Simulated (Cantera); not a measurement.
Charge: 1 mol SiC, a varied amount of O2, 23 mol N2, held at 0.100 bar.

These are equilibrium values from Cantera (NASA tables, ideal gas, pure condensed phases), not measurements of a reactor. Candidate condensed phases: C, Si, SiC, SiO2, Si2N2O, Si3N4; 34 gas species. N2 is the only nitrogen source here; it is nearly inert below about 1500 K, so the nitride shown seldom forms there in practice. Mutual solubility and eutectic melting of coexisting phases are not modelled. The tables hold silica as quartz up to 1696 K and as liquid above; real silica turns to tridymite and cristobalite and melts near 1996 K. Kinetics and transport are ignored.

Question: What condenses at these points (T in K, n(O2) in mol): (1050, 0.88); (1350, 0.68); (1125, 0.11); (975, 1.1); (1575, 0.11); (1725, 0.11); (1200, 0.49); (1200, 1.4)?

Answer: 
```json
[
 {"T (K)": "1050", "n(O2) in mol": "0.88", "condensed phases": "C + SiO2 + Si2N2O", "Si condensed (%)": "100.0"},
 {"T (K)": "1350", "n(O2) in mol": "0.68", "condensed phases": "C + Si2N2O", "Si condensed (%)": "100.0"},
 {"T (K)": "1125", "n(O2) in mol": "0.11", "condensed phases": "C + Si2N2O + Si3N4", "Si condensed (%)": "100.0"},
 {"T (K)": "975", "n(O2) in mol": "1.1", "condensed phases": "C + SiO2", "Si condensed (%)": "100.0"},
 {"T (K)": "1575", "n(O2) in mol": "0.11", "condensed phases": "C + SiC + Si2N2O", "Si condensed (%)": "100.0"},
 {"T (K)": "1725", "n(O2) in mol": "0.11", "condensed phases": "SiC + Si2N2O", "Si condensed (%)": "99.1"},
 {"T (K)": "1200", "n(O2) in mol": "0.49", "condensed phases": "C + Si2N2O", "Si condensed (%)": "100.0"},
 {"T (K)": "1200", "n(O2) in mol": "1.4", "condensed phases": "SiO2 + Si2N2O", "Si condensed (%)": "100.0"}
]
```
